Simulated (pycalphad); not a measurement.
Phase fields of Mg-Y as a text map

All values are pycalphad results on the COST 507 light-alloy database (1999) (1 atm), not direct measurements. No gas phase is included, though pure Mg would boil below 1377 °C. The database dates from 1999; later assessments differ in places, in temperatures and in the compounds included. Kinetics are ignored, which matters at the lower temperatures.

Columns run from 0.2 at.% Y, then 2 to 98 at.% in steps of 2, to 99.8 at.%; rows are temperatures in °C.

```
 1377 aaaaaaaaaaaaaaaaaaaaaaaaaaaaaaaaaaaaaaaaaaabbbcdeee
 1334 aaaaaaaaaaaaaaaaaaaaaaaaaaaaaaaaaaaaaaaabbbbbddeeee
 1290 aaaaaaaaaaaaaaaaaaaaaaaaaaaaaaaaaaaaaabbbbbbddeeeee
 1247 aaaaaaaaaaaaaaaaaaaaaaaaaaaaaaaaaaaabbbbbbcdddeeeee
 1204 aaaaaaaaaaaaaaaaaaaaaaaaaaaaaaaaaabbbbbbbcdddeeeeee
 1160 aaaaaaaaaaaaaaaaaaaaaaaaaaaaaaaabbbbbbbccddddeeeeee
 1117 aaaaaaaaaaaaaaaaaaaaaaaaaaaaaabbbbbbbccccdddeeeeeee
 1074 aaaaaaaaaaaaaaaaaaaaaaaaaaaaabbbbbbbccccddddeeeeeee
 1030 aaaaaaaaaaaaaaaaaaaaaaaaaaabbbbbbbcccccdddddeeeeeee
  987 aaaaaaaaaaaaaaaaaaaaaaaaaabbbbbbcccccccddddeeeeeeee
  944 aaaaaaaaaaaaaaaaaaaaaaaabbbbbbccccccccdddddeeeeeeee
  900 aaaaaaaaaaaaaaaaaaaffffffgggggggccccccdddddeeeeeeee
  857 aaaaaaaaaaaaaaaaaffffffffgggggggggcccddddddeeeeeeee
  814 aaaaaaaaaaaaaaafffffffffhggggggggggccddddddeeeeeeee
  770 aaaaaaaaaaaaaiiiijjjjjjjhkkkkkkkkkkkkkkkkkkeeeeeeee
  727 aaaaaaaaaaaiiiiiijjjjjjjhkkkkkkkkkkkkkkkkkkkeeeeeee
  684 aaaaaaaaaaiiiiiiijjjjjjjjkkkkkkkkkkkkkkkkkkkkeeeeee
  640 eaaaaaaaiiiiiiiiijjjjjjjjkkkkkkkkkkkkkkkkkkkkkeeeee
  597 eelaaammnoooooooojjjjjjjjkkkkkkkkkkkkkkkkkkkkkeeeee
  554 eepppppnnoooooooojjjjjjjjkkkkkkkkkkkkkkkkkkkkkkeeee
  510 eepppppnnoooooooojjjjjjjjkkkkkkkkkkkkkkkkkkkkkkkeee
  467 eepppppnnoooooooojjjjjjjjkkkkkkkkkkkkkkkkkkkkkkkeee
  424 eeppppppnoooooooojjjjjjjjkkkkkkkkkkkkkkkkkkkkkkkkee
  380 epppppppnoooooooojjjjjjjjkkkkkkkkkkkkkkkkkkkkkkkkee
  337 epppppppnoooooooojjjjjjjjkkkkkkkkkkkkkkkkkkkkkkkkke
  294 epppppppnoooooooojjjjjjjjkkkkkkkkkkkkkkkkkkkkkkkkke
  250 epppppppnoooooooojjjjjjjjkkkkkkkkkkkkkkkkkkkkkkkkke
  207 epppppppnoooooooojjjjjjjjkkkkkkkkkkkkkkkkkkkkkkkkke
  164 epppppppnoooooooojjjjjjjjkkkkkkkkkkkkkkkkkkkkkkkkke
  120 pppppppppoooooooojjjjjjjj?kkkkkkkkkkkkkkkkkkkkkkkkk
   77 pppppppppoooooooojjjjjjjj?kkkkkkkkkkkkkkkkkkkkkkkkk
```

Key: a = LIQUID; b = BCC_A2 + LIQUID; c = BCC_A2; d = BCC_A2 + HCP_A3; e = HCP_A3; f = LIQUID + MGY_GAMMA; g = BCC_A2 + MGY_GAMMA; h = MGY_GAMMA; i = LIQUID + MG2Y; j = MG2Y + MGY_GAMMA; k = HCP_A3 + MGY_GAMMA; l = HCP_A3 + LIQUID; m = LIQUID + MG24Y5; n = MG24Y5; o = MG24Y5 + MG2Y; p = HCP_A3 + MG24Y5.

Database names, with the compositions (at.%) that they take in these runs: MGY_GAMMA: Mg 50-53 Y 47-50; MG2Y: Mg 67 Y 33; MG24Y5: Mg 83-86 Y 14-17. BCC_A2 is bcc; HCP_A3 is hcp.
